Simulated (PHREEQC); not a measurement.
Model water analysis in mg/L, 25 °C, pH 3.76, pe 11.8:

```tsv
constituent	mg/L
Na	100
K	86.5
Ca	8.09
Mg	11
Cl	50.6
S(6) as SO4	335
Ba	2.75
Zn	3.2
Al	0.569
Si as SiO2	0.872
Sr	0.363
Pb	0.401
```

Valence states are taken as typed.

All values are PHREEQC results (ion-association model, wateq4f.dat), not measurements.

Precipitation was switched off in this run.

**Question.** Predict the ionic strength, charge-balance error.

**Answer.** ionic strength 0.0116 mol/kgw; charge-balance error -0.6 %.

**Question.** In which forms is Na present?

**Answer.** Na+ 99 %, NaSO4- 1.0 % of the Na.

The solution is supersaturated, for example in Barite, so a real one may precipitate; this is no full list. Complexes and solids missing from the database can't appear.
